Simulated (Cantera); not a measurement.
A Cantera script and what it prints.

```python
import numpy as np
import cantera as ct

gas_names = """
    NO2 NO
""".split()
cond_names = """
    NbO(s) NbO(L) Nb2O5(s) Nb2O5(L)
""".split()


def load(file, names, dense=False):
    # The tables refer to 1 bar. Condensed volumes are neglected.
    table = {s.name: s for s in ct.Species.list_from_file(file)}
    out = []
    for n in names:
        d = dict(table[n].input_data)
        d["thermo"] = dict(d["thermo"], **{"reference-pressure": 1e5})
        if dense:
            d["equation-of-state"] = {"model": "constant-volume", "density": "1e6 g/cm^3"}
        out.append(ct.Species.from_dict(d))
    return out


species = {s.name: s for s in load("nasa_gas.yaml", gas_names) + load("nasa_condensed.yaml", cond_names)}
# Each term lists the table entries of one substance; the one whose range holds T is used.
reactions = {
    '3 NO2(g) + 2 NbO = 3 NO(g) + Nb2O5':
        [(-3, ['NO2']), (-2, ['NbO(s)', 'NbO(L)']), (3, ['NO']), (1, ['Nb2O5(s)', 'Nb2O5(L)'])],
}


def pick(names, T):
    return next(species[n] for n in names if species[n].thermo.min_temp <= T <= species[n].thermo.max_temp)


results = []
for label, terms in reactions.items():
    print(label)
    print("     T/K   dH/kJ  dS/(J/K)   dG/kJ   log10 K")
    for T in [2200, 2275, 2350, 2425, 2500, 2575, 2650, 2725]:
        used = [(nu, pick(names, T)) for nu, names in terms]
        dH = sum(nu * s.thermo.h(T) for nu, s in used) / 1e6
        dS = sum(nu * s.thermo.s(T) for nu, s in used) / 1e3
        dG = dH - T * dS / 1e3
        logK = -dG * 1e6 / (ct.gas_constant * T * np.log(10))
        results.append((label, T, dH, dS, dG, logK, [s.name for _, s in used]))
        print(f"{T:8g} {dH:8.1f} {dS:8.1f} {dG:8.1f} {logK:8.2f}")
```

Output:

```
3 NO2(g) + 2 NbO = 3 NO(g) + Nb2O5
     T/K   dH/kJ  dS/(J/K)   dG/kJ   log10 K
    2200   -739.1     59.9   -870.9    20.68
    2275   -906.0    -15.6   -870.4    19.98
    2350   -902.2    -14.0   -869.3    19.32
    2425   -898.5    -12.4   -868.3    18.70
    2500   -894.8    -10.9   -867.4    18.12
    2575   -891.1     -9.5   -866.7    17.58
    2650   -887.5     -8.1   -866.0    17.07
    2725   -883.9     -6.7   -865.5    16.59
```

Cantera with NASA thermochemical tables; ideal gases at 1 bar, condensed phases pure. NbO: taken at fixed stoichiometry. Condensed species are held in their standard states even where they would react or evaporate.
